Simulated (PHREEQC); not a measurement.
Part of a PHREEQC output (ion-association model, phreeqc.dat) (species under 1e-09 mol/kgw left out):

```
Initial solution 1.

-----------------------------Solution composition------------------------------

	Elements           Molality       Moles

	F                 3.500e-02   3.500e-02
	K                 1.300e-02   1.300e-02
	S(6)              4.100e-05   4.100e-05

----------------------------Description of solution----------------------------

                                       pH  =   2.944      Charge balance
                                       pe  =   4.000
    Specific Conductance (µS/cm,  25°C)  = 1957
                        Density (g/cm³)  =   0.99787
                               Volume (L)  =   1.00334
                        Activity of water  =   0.999
                 Ionic strength (mol/kgw)  =   1.430e-02
                       Mass of water (kg)  =   1.000e+00
                 Total alkalinity (eq/kg)  =  -2.208e-02
                       Temperature (°C)  =  25.00
                  Electrical balance (eq)  =   1.450e-12
 Percent error, 100*(Cat-|An|)/(Cat+|An|)  =   0.00
                               Iterations  =   7
                                  Total H  = 1.110345e+02
                                  Total O  = 5.550638e+01

----------------------------Distribution of species----------------------------

                                               Log       Log       Log    mole V
   Species          Molality    Activity  Molality  Activity     Gamma  cm³/mol

   H+              1.262e-03   1.138e-03    -2.899    -2.944    -0.045      0.00
   H2O             5.551e+01   9.992e-01     1.744    -0.000     0.000     18.07
F             3.500e-02
   HF              1.981e-02   1.988e-02    -1.703    -1.702     0.001     12.50
   F-              1.318e-02   1.165e-02    -1.880    -1.934    -0.054     -1.23
   HF2-            1.002e-03   8.886e-04    -2.999    -3.051    -0.052     22.14
K             1.300e-02
   K+              1.300e-02   1.149e-02    -1.886    -1.940    -0.053      9.08
   KSO4-           2.047e-06   1.823e-06    -5.689    -5.739    -0.050     34.19
S(6)          4.100e-05
   SO4-2           3.614e-05   2.257e-05    -4.442    -4.647    -0.204     14.84
   HSO4-           2.816e-06   2.497e-06    -5.550    -5.603    -0.052     40.36
   KSO4-           2.047e-06   1.823e-06    -5.689    -5.739    -0.050     34.19

------------------------------Saturation indices-------------------------------

  Phase               SI** log IAP   log K(298 K,   1 atm)

  H2(g)           -13.94    -17.04   -3.10  H2
  H2O(g)           -1.50     -0.00    1.50  H2O
  O2(g)           -55.41    -58.31   -2.89  O2

**For a gas, SI = log10(fugacity). Fugacity = pressure * phi / 1 atm.
  For ideal gases, phi = 1.
```

Question: What share of the F does its main species hold, and what mean charge does dissolved F carry?

Answer: HF holds 57 % of the F; over all its species the charge per F is -0.41.

This is a speciation only: nothing precipitates in the calculation. Rows of some solids may be left out of the saturation table. The pe isn't typed and stays at its default of 4, so the indices of metals, sulfur and redox gases mean little. The printed conductance leaves out ions that have no diffusion coefficient in the database.
